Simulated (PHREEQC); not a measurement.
A solution holds 0.012 mol/kgw FeCl3, at 25 °C. Closed to the air; pH follows from the charge balance.

Computed with PHREEQC (ion-association model, wateq4f.dat).

**Question.** Give the saturation index SI = log(IAP/K) of Fe(OH)3(a) (Fe(OH)3), Hematite (Fe2O3), Goethite (FeOOH), before anything precipitates. Which could form?

**Answer.** Fe(OH)3(a) -1.01; Hematite +11.77; Goethite +4.88. Supersaturated: Hematite, Goethite. (pH 2.30.)
